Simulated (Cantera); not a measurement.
A freely propagating, adiabatic, planar premixed flame of 4.64 % C₂H₆, 20.0 % O₂, 75.1 % N₂, 0.227 % H₂, equivalence ratio 0.82, unburnt at 525 K and 82.5 Torr; mixture-averaged transport, grid criteria slope 0.08 and curve 0.16, no radiation.

Detailed kinetics in Cantera: GRI-Mech 3.0 (53 species, 325 reactions). Burning velocities carry a grid error of a few per cent, more on coarse grids.

Problem. Predict: laminar burning velocity; thermal thickness; peak x(CH₄); peak x(C₂H); peak x(CO); peak x(C₂H₂).

Solution. 
| Property | Value |
|---|---|
| laminar burning velocity | 128 cm/s |
| thermal thickness | 2.39 mm |
| peak x(CH₄) | 0.00152 |
| peak x(C₂H) | 7.05e-7 |
| peak x(CO) | 0.0548 |
| peak x(C₂H₂) | 0.000459 |
